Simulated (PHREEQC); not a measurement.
Part of a PHREEQC output (ion-association model, phreeqc.dat) (species under 1e-09 mol/kgw left out):

```
Initial solution 1.

-----------------------------Solution composition------------------------------

	Elements           Molality       Moles

	C(4)              6.123e-03   6.123e-03  Equilibrium with CO2(g)
	Cl                3.000e-04   3.000e-04
	Fe(2)             1.500e-04   1.500e-04
	Na                2.600e-03   2.600e-03
	S(-2)             1.300e-03   1.300e-03

----------------------------Description of solution----------------------------

                                       pH  =   6.109      Charge balance
                                       pe  =   4.000
    Specific Conductance (µS/cm,  20°C)  = 222
                        Density (g/cm³)  =   0.99841
                               Volume (L)  =   1.00202
                        Activity of water  =   1.000
                 Ionic strength (mol/kgw)  =   2.643e-03
                       Mass of water (kg)  =   1.000e+00
                 Total alkalinity (eq/kg)  =   2.600e-03
                       Total CO2 (mol/kg)  =   6.123e-03
                       Temperature (°C)  =  20.00
                  Electrical balance (eq)  =   3.569e-18
 Percent error, 100*(Cat-|An|)/(Cat+|An|)  =   0.00
                               Iterations  =  10
                                  Total H  = 1.110169e+02
                                  Total O  = 5.552067e+01

----------------------------Distribution of species----------------------------

                                               Log       Log       Log    mole V
   Species          Molality    Activity  Molality  Activity     Gamma  cm³/mol

   H+              8.197e-07   7.782e-07    -6.086    -6.109    -0.023      0.00
   OH-             9.307e-09   8.796e-09    -8.031    -8.056    -0.025     -4.31
   H2O             5.551e+01   9.998e-01     1.744    -0.000     0.000     18.05
C(4)          6.123e-03
   CO2             3.912e-03   3.914e-03    -2.408    -2.407     0.000     34.19
   HCO3-           2.205e-03   2.088e-03    -2.657    -2.680    -0.024     24.30
   NaHCO3          2.967e-06   2.968e-06    -5.528    -5.527     0.000      1.80
   FeHCO3+         2.494e-06   2.358e-06    -5.603    -5.627    -0.024     (0)
   (CO2)2          2.371e-07   2.373e-07    -6.625    -6.625     0.000     68.37
   CO3-2           1.407e-07   1.130e-07    -6.852    -6.947    -0.095     -5.67
   FeCO3           3.060e-08   3.062e-08    -7.514    -7.514     0.000     (0)
   NaCO3-          4.230e-09   3.999e-09    -8.374    -8.398    -0.024     -1.52
Cl            3.000e-04
   Cl-             3.000e-04   2.836e-04    -3.523    -3.547    -0.024     17.92
   FeCl+           4.676e-09   4.422e-09    -8.330    -8.354    -0.024     (0)
Fe(2)         1.500e-04
   Fe(HS)2         1.317e-04   1.318e-04    -3.880    -3.880     0.000     (0)
   Fe+2            1.404e-05   1.130e-05    -4.853    -4.947    -0.094    -22.40
   FeHCO3+         2.494e-06   2.358e-06    -5.603    -5.627    -0.024     (0)
   Fe(HS)3-        1.736e-06   1.642e-06    -5.760    -5.785    -0.024     (0)
   FeCO3           3.060e-08   3.062e-08    -7.514    -7.514     0.000     (0)
   FeCl+           4.676e-09   4.422e-09    -8.330    -8.354    -0.024     (0)
   FeOH+           3.317e-09   3.139e-09    -8.479    -8.503    -0.024     (0)
Na            2.600e-03
   Na+             2.597e-03   2.457e-03    -2.586    -2.610    -0.024     -1.73
   NaHCO3          2.967e-06   2.968e-06    -5.528    -5.527     0.000      1.80
   NaCO3-          4.230e-09   3.999e-09    -8.374    -8.398    -0.024     -1.52
S(-2)         1.300e-03
   H2S             9.103e-04   9.109e-04    -3.041    -3.041     0.000     37.14
   Fe(HS)2         1.317e-04   1.318e-04    -3.880    -3.880     0.000     (0)
   HS-             1.211e-04   1.144e-04    -3.917    -3.942    -0.025     20.37
   Fe(HS)3-        1.736e-06   1.642e-06    -5.760    -5.785    -0.024     (0)

------------------------------Saturation indices-------------------------------

  Phase               SI** log IAP   log K(293 K,   1 atm)

  CO2(g)           -1.00     -2.41   -1.41  CO2	 Pressure   0.1 atm, phi 0.999
  FeS(ppt)          1.14     -2.78   -3.92  FeS
  H2(g)           -20.26    -23.35   -3.09  H2
  H2O(g)           -1.63     -0.00    1.63  H2O
  H2S(g)           -2.05    -10.05   -8.00  H2S
  Halite           -7.72     -6.16    1.57  NaCl
  Mackinawite       1.87     -2.78   -4.65  FeS
  O2(g)           -44.48    -47.33   -2.85  O2
  Pyrite           26.01      7.39  -18.62  FeS2
  Siderite         -1.04    -11.89  -10.86  FeCO3
  Sulfur           12.18     17.18    5.00  S

**For a gas, SI = log10(fugacity). Fugacity = pressure * phi / 1 atm.
  For ideal gases, phi = 1.
```

Problem. What share of the C does its main species hold, and what mean charge does dissolved C carry?

Solution. CO2 holds 64 % of the C; over all its species the charge per C is -0.36.

No solid was allowed to form. Saturation is exceeded, for instance for Mackinawite, FeS(ppt); the values hold only as long as no solid forms. Rows of some solids may be left out of the saturation table. The pe isn't typed and stays at its default of 4, so the indices of metals, sulfur and redox gases mean little.
